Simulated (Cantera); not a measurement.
Cantera run:

```python
import numpy as np
import cantera as ct

gas_names = """
    C CCL CCL2 CCL3 CCL4 CH CHCL CHCL3 CH2 CH2CL2 CH3 CH3CL CH4 C2 C2CL2 C2CL4 C2CL6 C2H C2HCL
    C2H2,acetylene C2H2,vinylidene C2H3,vinyl C2H4 C2H5 C2H6 C3 C3H3,propargyl C3H4,allene C3H4,propyne
    C3H4,cyclo- C3H5,allyl C3H6,propylene C3H6,cyclo- C3H7,n-propyl C3H7,i-propyl C3H8 C4 C4H2
    C4H4,1,3-cyclo- C4H6,butadiene C4H6,2-butyne C4H6,cyclo- C4H8,1-butene C4H8,cis2-buten
    C4H8,tr2-butene C4H8,isobutene C4H8,cyclo- C4H9,n-butyl C4H9,i-butyl C4H9,s-butyl C4H9,t-butyl
    C4H10,isobutane C4H10,n-butane C5 C5H6,1,3cyclo- C5H8,cyclo- C5H10,1-pentene C5H10,cyclo-
    C5H11,pentyl C5H11,t-pentyl C5H12,n-pentane C5H12,i-pentane CH3C(CH3)2CH3 C6H2 C6H5,phenyl C6H6
    C6H10,cyclo- C6H12,1-hexene C6H12,cyclo- C6H13,n-hexyl C7H7,benzyl C7H8 C7H14,1-heptene
    C7H15,n-heptyl C7H16,n-heptane C8H8,styrene C8H10,ethylbenz C8H16,1-octene C8H17,n-octyl
    C8H18,isooctane C8H18,n-octane C9H19,n-nonyl C10H8,naphthale C10H21,n-decyl C12H9,o-bipheny
    C12H10,bipheny CL CL2 H HCL H2 Si SiC SiC2 SiC4H12 SiCL SiCL2 SiCL3 SiCL4 SiH SiHCL3 SiH2 SiH2CL2
    SiH3 SiH3CL SiH4 Si2 Si2C Si3
""".split()
cond_names = """
    C(gr) C6H6(L) C7H8(L) C8H18(L),n-octa Si(cr) Si(L) SiC(b)
""".split()


def load(file, names, dense=False):
    # The tables refer to 1 bar. Condensed volumes are neglected.
    table = {s.name: s for s in ct.Species.list_from_file(file)}
    out = []
    for n in names:
        d = dict(table[n].input_data)
        d["thermo"] = dict(d["thermo"], **{"reference-pressure": 1e5})
        if dense:
            d["equation-of-state"] = {"model": "constant-volume", "density": "1e6 g/cm^3"}
        out.append(ct.Species.from_dict(d))
    return out


gas = ct.Solution(thermo="ideal-gas", species=load("nasa_gas.yaml", gas_names))
cond = {s.name: ct.Solution(thermo="fixed-stoichiometry", species=[s], name=s.name)
        for s in load("nasa_condensed.yaml", cond_names, dense=True)}
atoms = {
    'SiH2Cl2': {'Si': 1, 'H': 2, 'CL': 2},
    'C2H2': {'C': 2, 'H': 2},
    'H2': {'H': 2},
}
top_T = {'C(gr)': 4500, 'SiC(b)': 3050}  # K; cautious upper limits of use, not melting points


def equilibrate(T, P, feed):
    n = {}
    for name, mol in feed.items():
        for a, k in atoms[name].items():
            n[a] = n.get(a, 0.0) + k * mol
    gas.TPX = T, P, n
    mass = sum(n.values()) * gas.mean_molecular_weight
    gas.equilibrate("TP")
    valid = [c for c in cond.values() if c.min_temp <= T <= top_T.get(c.name, c.max_temp)]
    mix = ct.Mixture([(gas, mass / gas.mean_molecular_weight)] + [(c, 0.0) for c in valid])
    mix.T, mix.P = T, P
    mix.equilibrate("TP", solver="vcs", rtol=1e-11, max_steps=5000)
    return mix


results = []
feed = {'SiH2Cl2': 1, 'C2H2': 0.041, 'H2': 1700}  # mol
P = 1333.22  # Pa
for T in [1873, 1898, 1923, 1948, 1973, 1998, 2023, 2048, 2073, 2098, 2123, 2148, 2173]:
    mix = equilibrate(T, P, feed)
    results.append((T, P, feed, dict(zip(mix.species_names, mix.species_moles))))
    x = sorted(zip(gas.X, gas.species_names), reverse=True)
    print(f"T = {T:g} K  P = {P:g} Pa  gas = {mix.phase_moles(0):.4g} mol")
    print("   x: " + "  ".join(f"{s} {v:.3e}" for v, s in x if v > 1e-06))
    print("   condensed (mol): " + ("  ".join(f"{mix.phase(i).name} {mix.phase_moles(i):.4g}"
          for i in range(1, mix.n_phases) if mix.phase_moles(i) > 1e-12) or "none"))
```

Result:

```
T = 1873 K  P = 1333.22 Pa  gas = 1708 mol
   x: H2 9.927e-01  H 5.569e-03  HCL 1.158e-03  Si 4.416e-04  SiH 4.734e-05  SiH2 3.251e-05  Si2C 6.802e-06  CL 4.920e-06  SiCL 3.383e-06  SiCL2 2.526e-06  Si2 2.201e-06
   condensed (mol): SiC(b) 0.06693
T = 1898 K  P = 1333.22 Pa  gas = 1709 mol
   x: H2 9.916e-01  H 6.741e-03  HCL 1.158e-03  Si 4.520e-04  SiH 4.534e-05  SiH2 2.801e-05  Si2C 7.851e-06  CL 5.942e-06  SiCL 3.027e-06  C2H2,acetylene 2.104e-06  SiCL2 1.800e-06  Si2 1.772e-06
   condensed (mol): SiC(b) 0.06009
T = 1923 K  P = 1333.22 Pa  gas = 1710 mol
   x: H2 9.902e-01  H 8.118e-03  HCL 1.157e-03  Si 4.647e-04  SiH 4.369e-05  SiH2 2.434e-05  Si2C 9.071e-06  CL 7.138e-06  C2H2,acetylene 5.570e-06  SiCL 2.728e-06  Si2 1.450e-06  SiCL2 1.298e-06
   condensed (mol): SiC(b) 0.04534
T = 1948 K  P = 1333.22 Pa  gas = 1711 mol
   x: H2 9.885e-01  H 9.730e-03  HCL 1.156e-03  Si 4.849e-04  SiH 4.279e-05  SiH2 2.156e-05  C2H2,acetylene 1.393e-05  Si2C 1.060e-05  CL 8.530e-06  SiCL 2.502e-06  Si2 1.230e-06  CH4 1.031e-06
   condensed (mol): SiC(b) 0.01263
T = 1973 K  P = 1333.22 Pa  gas = 1713 mol
   x: H2 9.866e-01  H 1.161e-02  HCL 1.154e-03  Si 5.000e-04  SiH 4.148e-05  SiH2 1.894e-05  C2H2,acetylene 1.834e-05  CL 1.014e-05  Si2C 8.865e-06  SiCL 2.274e-06  Si2 1.025e-06  CH4 1.009e-06
   condensed (mol): none
T = 1998 K  P = 1333.22 Pa  gas = 1715 mol
   x: H2 9.845e-01  H 1.378e-02  HCL 1.151e-03  Si 5.089e-04  SiH 3.974e-05  C2H2,acetylene 1.950e-05  SiH2 1.649e-05  CL 1.201e-05  Si2C 6.556e-06  SiCL 2.046e-06
   condensed (mol): none
T = 2023 K  P = 1333.22 Pa  gas = 1717 mol
   x: H2 9.819e-01  H 1.630e-02  HCL 1.148e-03  Si 5.162e-04  SiH 3.799e-05  C2H2,acetylene 2.038e-05  SiH2 1.435e-05  CL 1.415e-05  Si2C 4.816e-06  SiCL 1.840e-06
   condensed (mol): none
T = 2048 K  P = 1333.22 Pa  gas = 1719 mol
   x: H2 9.791e-01  H 1.919e-02  HCL 1.144e-03  Si 5.221e-04  SiH 3.625e-05  C2H2,acetylene 2.103e-05  CL 1.661e-05  SiH2 1.250e-05  Si2C 3.527e-06  SiCL 1.654e-06
   condensed (mol): none
T = 2073 K  P = 1333.22 Pa  gas = 1722 mol
   x: H2 9.757e-01  H 2.250e-02  HCL 1.140e-03  Si 5.268e-04  SiH 3.455e-05  C2H2,acetylene 2.151e-05  CL 1.940e-05  SiH2 1.089e-05  Si2C 2.581e-06  SiCL 1.486e-06
   condensed (mol): none
T = 2098 K  P = 1333.22 Pa  gas = 1726 mol
   x: H2 9.720e-01  H 2.628e-02  HCL 1.135e-03  Si 5.305e-04  SiH 3.290e-05  CL 2.258e-05  C2H2,acetylene 2.185e-05  SiH2 9.505e-06  Si2C 1.890e-06  SiCL 1.336e-06
   condensed (mol): none
T = 2123 K  P = 1333.22 Pa  gas = 1729 mol
   x: H2 9.677e-01  H 3.056e-02  HCL 1.129e-03  Si 5.334e-04  SiH 3.131e-05  CL 2.617e-05  C2H2,acetylene 2.209e-05  SiH2 8.302e-06  Si2C 1.388e-06  SiCL 1.202e-06
   condensed (mol): none
T = 2148 K  P = 1333.22 Pa  gas = 1734 mol
   x: H2 9.628e-01  H 3.542e-02  HCL 1.122e-03  Si 5.355e-04  CL 3.021e-05  SiH 2.978e-05  C2H2,acetylene 2.224e-05  SiH2 7.260e-06  SiCL 1.082e-06  Si2C 1.023e-06
   condensed (mol): none
T = 2173 K  P = 1333.22 Pa  gas = 1739 mol
   x: H2 9.574e-01  H 4.089e-02  HCL 1.115e-03  Si 5.370e-04  CL 3.474e-05  SiH 2.832e-05  C2H2,acetylene 2.234e-05  SiH2 6.357e-06
   condensed (mol): none
```

These are equilibrium values from Cantera (NASA tables, ideal gas, pure condensed phases), not measurements of a reactor. Gases not in the tables: Si2H6 and higher silanes.
